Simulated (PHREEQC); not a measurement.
Predominance of Ag at 25 °C: total Ag 1e-05 mol/kgw, S(6) 0.0054, in an inert sodium salt; pH is set by adding NaOH or an inert acid, and the ionic strength runs from 0.12 to 0.26 mol/kgw over the map. No CO2 enters from the air. The second axis is pe, inside the stability field of water, with full redox equilibrium; S(-2) is shut off. The run lets Ag2O, Ag2SO4, AgMetal precipitate or redissolve, and no other solid.  Each point names the form that holds most of the Ag.

The numbers come from PHREEQC with the ion-association model, wateq4f.dat.

Task: Which form predominates at each of these points? (1) pH 7, pe -4 (Eh -0.24 V); (2) pH 8, pe 10 (Eh 0.59 V); (3) pH 9, pe -4 (Eh -0.24 V); (4) pH 1, pe 18 (Eh 1.06 V).

Result: (1) AgMetal (solid); (2) Ag+; (3) AgMetal (solid); (4) Ag+.

Phases and species missing from the database can't appear, and slow reactions may keep a real system off this map.
